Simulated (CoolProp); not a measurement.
A single-stage vapour-compression cycle with the fluid: evaporating at 207.15 K (dew point), condensing at 265.15 K (bubble point), superheat 10 K, subcooling 2 K, compressor efficiency 0.6, no pressure losses. The same conditions are run with several fluids, on thermodynamics alone (safety and materials aside).

Model: reference Helmholtz-energy equation of state of each fluid (R115: Lemmon 2016; R1234yf: Lemmon 2022; propane: Lemmon 2009; R134a: Tillner-Roth 1994; R22: Kamei 1995; C2F6 (R116): Lemmon 2006), in CoolProp.

Question: Rank R115, R1234yf, propane, R134a, R22, C2F6 (R116) by cooling COP, highest first.

Answer: propane (1.72), R134a (1.71), R22 (1.69), R1234yf (1.68), R115 (1.62), C2F6 (R116) (1.31)

| fluid | pressure ratio | discharge temperature (K) | refrigerating effect (kJ/kg) | volumetric capacity (kJ/m³) |
|---|---|---|---|---|
| R115 | 13.3 | 303.9 | 88.2 | 195 |
| R1234yf | 16.5 | 319.9 | 139 | 128 |
| propane | 12.0 | 343.7 | 335 | 255 |
| R134a | 20.4 | 348.9 | 178 | 107 |
| R22 | 14.5 | 393.9 | 193 | 246 |
| C2F6 (R116) | 7.99 | 292.9 | 57.3 | 865 |
